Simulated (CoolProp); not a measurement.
Isopentane at 248.25 K and 0.00795 MPa is compressed adiabatically to 0.0143 MPa with isentropic efficiency 0.9. Each further row changes one setting.

Computed with CoolProp (reference Helmholtz-energy equation of state, Lemmon 2006). It is a short technical equation, of lower accuracy than the large ones.

```tsv
case	work (kJ/kg)	final temperature (K)	final density (kg/m³)
as stated	19.0	261.7	0.479
efficiency 1	17.1	260.4	0.481
efficiency 0.65	26.3	266.5	0.470
```
